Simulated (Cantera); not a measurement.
A Cantera script and its output.

```python
import numpy as np
import cantera as ct

gas = ct.Solution("gri30.yaml")
gas.TPX = 2450, 2666, {'CH4': 0.027, 'H2': 1, 'CO2': 0.027}
reactor = ct.IdealGasConstPressureReactor(gas, energy="off", clone=False)
net = ct.ReactorNet([reactor])
net.rtol, net.atol = 1e-08, 1e-18
show = ['CH4', 'H2', 'CO2', 'H2O2', 'C2H4', 'C2H6', 'CH2O']
times = np.geomspace(6e-06, 2, 15)

steps = ct.SolutionArray(gas, extra=["t"])
rows = []
print(f"{'t/s':>10s}{'T/K':>9s}{'P/Pa':>11s}" + "".join(f"{s:>11s}" for s in show))
for t in times:
    while net.time < t:
        t_next = net.step()
        steps.append(gas.state, t=t_next)
    rows.append([np.interp(t, steps.t, y) for y in (steps.T, steps.P, *steps(*show).X.T)])
    print(f"{t:10.3e}{rows[-1][0]:9.1f}{rows[-1][1]:11.4g}" + "".join(f"{x:11.3e}" for x in rows[-1][2:]))
rate = np.gradient(steps.T, steps.t)
print("integrator steps:", len(steps.t))
if steps.T.max() > steps.T[0] + 200:
    print(f"time of steepest temperature rise: {steps.t[rate.argmax()]:.4e} s")
gas.TPX = 2450, 2666, {'CH4': 0.027, 'H2': 1, 'CO2': 0.027}
gas.equilibrate("TP")
print(f"equilibrium (TP): T = {gas.T:.1f} K  " + "  ".join(f"{s} {gas[s].X[0]:.3e}" for s in show))
```

Output:

```
       t/s      T/K       P/Pa        CH4         H2        CO2       H2O2       C2H4       C2H6       CH2O
 6.000e-06   2450.0       2666  2.549e-02  9.486e-01  2.561e-02  3.346e-15  1.767e-09  4.930e-10  2.514e-10
 1.488e-05   2450.0       2666  2.533e-02  9.483e-01  2.560e-02  2.316e-14  3.419e-08  6.540e-09  3.771e-09
 3.691e-05   2450.0       2666  2.497e-02  9.476e-01  2.554e-02  1.027e-13  5.401e-07  5.206e-08  5.092e-08
 9.154e-05   2450.0       2666  2.411e-02  9.456e-01  2.520e-02  2.641e-13  6.682e-06  2.894e-07  4.656e-07
 2.270e-04   2450.0       2666  2.206e-02  9.399e-01  2.335e-02  4.954e-13  4.974e-05  1.071e-06  1.593e-06
 5.631e-04   2450.0       2666  1.696e-02  9.253e-01  1.522e-02  1.031e-12  1.294e-04  1.820e-06  2.701e-06
 1.397e-03   2450.0       2666  7.627e-03  9.101e-01  2.357e-03  1.997e-12  6.348e-05  6.080e-07  2.035e-06
 3.464e-03   2450.0       2666  1.925e-03  9.067e-01  1.108e-04  2.474e-12  8.111e-06  4.925e-08  7.525e-07
 8.592e-03   2450.0       2666  7.056e-04  9.034e-01  1.004e-04  2.192e-12  2.152e-06  7.847e-09  3.268e-07
 2.131e-02   2450.0       2666  3.697e-04  8.994e-01  7.760e-05  1.141e-12  9.384e-07  2.521e-09  1.538e-07
 5.285e-02   2450.0       2666  1.248e-04  8.913e-01  3.871e-05  2.817e-13  2.196e-07  3.435e-10  3.473e-08
 1.311e-01   2450.0       2666  2.552e-05  8.738e-01  1.197e-05  3.611e-14  3.011e-08  1.768e-11  4.219e-09
 3.251e-01   2450.0       2666  4.189e-06  8.511e-01  2.888e-06  3.068e-15  3.920e-09  5.720e-13  7.178e-10
 8.064e-01   2450.0       2666  9.762e-07  8.409e-01  7.805e-07  2.604e-16  8.454e-10  3.334e-14  4.335e-10
 2.000e+00   2450.0       2666  3.390e-07  8.404e-01  2.682e-07  3.095e-17  2.821e-10  4.059e-15  4.144e-10
integrator steps: 1705
equilibrium (TP): T = 2450.0 K  CH4 3.727e-08  H2 8.404e-01  CO2 2.084e-08  H2O2 1.866e-19  C2H4 2.116e-11  C2H6 5.154e-17  CH2O 4.124e-10
```

Detailed kinetics in Cantera: GRI-Mech 3.0 (53 species, 325 reactions). Radical loss at walls, strong at low pressure, is not modelled.
